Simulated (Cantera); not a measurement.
Predominance diagram of Mg at 877 °C against the partial pressures of O2 and Br2 (log10, bar). Source: NASA polynomial tables (part measured, part estimated), evaluated in Cantera. Candidates: Mg(l), MgBr2(l), MgO(s). Only these pure phases compete in this equilibrium. Not in the tables: oxide halides.

**Question.** Which phase is stable at these pairs, and which metal-bearing vapour leads over it? (-8.6, 0); (-6.2, -1.1); (-4.9, -11.9); (0, -1.1); (-18.5, -5.4); (-1.2, -3.2); (-19.8, -2.2)

**Answer.** 
```tsv
log p(O2)	log p(Br2)	phase	chief vapour	log p (bar)
-8.6	0	MgBr2(l)	MgBr2	-1.4
-6.2	-1.1	MgO(s)	MgBr2	-3.5
-4.9	-11.9	MgO(s)	MgBr2	-14.9
0	-1.1	MgO(s)	MgBr2	-6.6
-18.5	-5.4	MgO(s)	MgBr2	-1.6
-1.2	-3.2	MgO(s)	MgBr2	-8.1
-19.8	-2.2	MgBr2(l)	MgBr2	-1.4
```
